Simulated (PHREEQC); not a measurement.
PHREEQC input (ion-association model, wateq4f.dat):

```
SOLUTION 1
  temp 45
  units mmol/kgw
  pH 7 charge
  Rb 2.2
END
```

Output (species under 1e-12 mol/kgw left out):

```
Initial solution 1.

-----------------------------Solution composition------------------------------

	Elements           Molality       Moles

	Rb                2.200e-03   2.200e-03

----------------------------Description of solution----------------------------

                                       pH  =  10.725      Charge balance
                                       pe  =   4.000
                        Activity of water  =   1.000
                 Ionic strength (mol/kgw)  =   2.200e-03
                       Mass of water (kg)  =   1.000e+00
                 Total alkalinity (eq/kg)  =   2.200e-03
                       Temperature (°C)  =  45.00
                  Electrical balance (eq)  =  -2.168e-18
 Percent error, 100*(Cat-|An|)/(Cat+|An|)  =  -0.00
                               Iterations  =  10
                                  Total H  = 1.110146e+02
                                  Total O  = 5.550842e+01

----------------------------Distribution of species----------------------------

                                               Log       Log       Log    mole V
   Species          Molality    Activity  Molality  Activity     Gamma  cm³/mol

   OH-             2.200e-03   2.084e-03    -2.658    -2.681    -0.024     (0)
   H+              1.982e-11   1.885e-11   -10.703   -10.725    -0.022      0.00
   H2O             5.551e+01   9.999e-01     1.744    -0.000     0.000     18.19
Rb            2.200e-03
   Rb+             2.200e-03   2.085e-03    -2.658    -2.681    -0.023     (0)

------------------------------Saturation indices-------------------------------

  Phase               SI** log IAP   log K(318 K,   1 atm)

  H2(g)           -29.45    -32.68   -3.23  H2
  H2O(g)           -1.03     -0.00    1.03  H2O
  O2(g)           -17.96    -20.97   -3.01  O2

**For a gas, SI = log10(fugacity). Fugacity = pressure * phi / 1 atm.
  For ideal gases, phi = 1.
```

Precipitation was switched off in this run. At this temperature some constants are extrapolated from 25 °C, and those without enthalpy data are left unchanged. Rows of some solids may be left out of the saturation table. The pe isn't typed and stays at its default of 4, so the indices of metals, sulfur and redox gases mean little. Solids whose constants lack an enthalpy keep their 25 °C log K in the table.
